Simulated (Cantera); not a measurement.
Charge: 1 mol CF₄, 0.12 mol Si, 0.19 mol H₂, at 1998 K and 13.3 mbar.

Equilibrium computed with Cantera from the NASA thermochemical tables; the gas is ideal and each condensed phase is pure. Gases not in the tables: C₂F₆ and larger saturated fluorocarbons. Rates play no part.

| species | before | after |
|---|---|---|
| HF | 0.280 | 0.749 |
| CF₄ | 0.533 | 0.132 |
| SiF₄ | 0.0883 | 0.0652 |
| CF₂ | 0.0693 | 0.0345 |
| F | 0.0241 | 0.0170 |
| CF₃ | 0.00526 | 0.00184 |
| CF | 0.000111 | 7.82e-5 |
| C(graphite), mol | 0.174 | 0.690 |
Gas species are given as mole fractions.

**Question.** Which change was made?
(A) temperature from 1998 K to 2300 K
(B) temperature from 1998 K to 1850 K
(C) CF₄ replaced by CHF₃
(D) pressure from 13.3 mbar to 1.90 Pa

**Answer.** C, CF₄ replaced by CHF₃
